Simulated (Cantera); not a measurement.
Cantera run:

```python
import numpy as np
import cantera as ct

gas_names = """
    O OH H2O2 H2
""".split()
cond_names = """
    LiOH(s) LiOH(L) Li2O(s) Li2O(L) Li(cr) Li(L)
""".split()


# ... load() reads the species with a 1 bar reference pressure and builds the phases ...
species = {s.name: s for s in load("nasa_gas.yaml", gas_names) + load("nasa_condensed.yaml", cond_names)}
# Each term lists the table entries of one substance; the one whose range holds T is used.
reactions = {
    '2 LiOH + O(g) = 2 OH(g) + Li2O':
        [(-2, ['LiOH(s)', 'LiOH(L)']), (-1, ['O']), (2, ['OH']), (1, ['Li2O(s)', 'Li2O(L)'])],
    'O(g) + 2 LiOH = Li2O + H2O2(g)':
        [(-1, ['O']), (-2, ['LiOH(s)', 'LiOH(L)']), (1, ['Li2O(s)', 'Li2O(L)']), (1, ['H2O2'])],
    '2 LiOH + 2 Li = H2(g) + 2 Li2O':
        [(-2, ['LiOH(s)', 'LiOH(L)']), (-2, ['Li(cr)', 'Li(L)']), (1, ['H2']), (2, ['Li2O(s)', 'Li2O(L)'])],
}


def pick(names, T):
    return next(species[n] for n in names if species[n].thermo.min_temp <= T <= species[n].thermo.max_temp)


results = []
for label, terms in reactions.items():
    print(label)
    print("     T/K   dH/kJ  dS/(J/K)   dG/kJ   log10 K")
    for T in [300, 723, 823, 923, 1023, 1123, 1223, 1323, 1423, 1523]:
        used = [(nu, pick(names, T)) for nu, names in terms]
        dH = sum(nu * s.thermo.h(T) for nu, s in used) / 1e6
        dS = sum(nu * s.thermo.s(T) for nu, s in used) / 1e3
        dG = dH - T * dS / 1e3
        logK = -dG * 1e6 / (ct.gas_constant * T * np.log(10))
        results.append((label, T, dH, dS, dG, logK, [s.name for _, s in used]))
        print(f"{T:8g} {dH:8.1f} {dS:8.1f} {dG:8.1f} {logK:8.2f}")
```

It prints:

```
2 LiOH + O(g) = 2 OH(g) + Li2O
     T/K   dH/kJ  dS/(J/K)   dG/kJ   log10 K
     300    200.7    158.4    153.2   -26.67
     723    192.3    142.3     89.4    -6.46
     823    145.5     79.8     79.9    -5.07
     923    140.3     73.8     72.2    -4.09
    1023    135.8     68.7     65.5    -3.34
    1123    131.3     64.5     58.8    -2.74
    1223    127.2     61.0     52.6    -2.25
    1323    123.3     58.0     46.6    -1.84
    1423    119.8     55.4     41.0    -1.50
    1523    116.4     53.1     35.5    -1.22
O(g) + 2 LiOH = Li2O + H2O2(g)
     T/K   dH/kJ  dS/(J/K)   dG/kJ   log10 K
     300    -14.3     25.4    -22.0     3.82
     723    -26.6      0.4    -26.8     1.94
     823    -73.5    -62.4    -22.2     1.41
     923    -78.8    -68.4    -15.6     0.88
    1023    -83.2    -73.4     -8.1     0.41
    1123    -87.5    -77.4     -0.5     0.03
    1223    -91.4    -80.8      7.4    -0.31
    1323    -95.0    -83.6     15.6    -0.62
    1423    -98.3    -86.0     24.1    -0.88
    1523   -101.3    -88.0     32.8    -1.12
2 LiOH + 2 Li = H2(g) + 2 Li2O
     T/K   dH/kJ  dS/(J/K)   dG/kJ   log10 K
     300   -227.5     62.4   -246.2    42.87
     723   -240.7     34.8   -265.8    19.21
     823   -286.2    -26.2   -264.7    16.80
     923   -289.9    -30.4   -261.8    14.82
    1023   -292.3    -33.7   -257.8    13.16
    1123   -294.8    -36.1   -254.3    11.83
    1223   -296.8    -37.7   -250.6    10.70
    1323   -298.3    -38.9   -246.8     9.74
    1423   -299.4    -39.8   -242.8     8.91
    1523   -300.3    -40.3   -238.8     8.19
```

Cantera with NASA thermochemical tables; ideal gases at 1 bar, condensed phases pure. Condensed species are held in their standard states even where they would react or evaporate.
